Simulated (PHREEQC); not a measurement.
Predominance of Ca at 25 °C: total Ca 1e-06 mol/kgw, Cl 0.00014, in an inert sodium salt; pH is set by adding NaOH or an inert acid, and the ionic strength runs from 0.10 to 0.72 mol/kgw over the map. No CO2 enters from the air. The second axis is log10 of total P in mol/kgw; Ca is present as Ca, under 0.21 atm of O2. Solids allowed: Portlandite, Hydroxyapatite. Others were left out.  Each point names the form that holds most of the Ca.

Equilibrium calculation in PHREEQC: ion-association model, wateq4f.dat.

Q: At log total P = -1.2, how does the predominant form change with pH (grid from 1 to 13, step 1)?

A: Ca+2 at pH 1 to 6; CaHPO4 (aq) at pH 7 to 8; CaPO4- at pH 9 to 13.

Q: At log total P = -1.62, how does the predominant form change with pH (grid from 1 to 13, step 1)?

A: Ca+2 at pH 1 to 7; CaHPO4 (aq) at pH 8; CaPO4- at pH 9 to 13.

Phases and species missing from the database can't appear, and slow reactions may keep a real system off this map. H3PO4, which wateq4f.dat lacks, is added to it with the constant of phreeqc.dat.
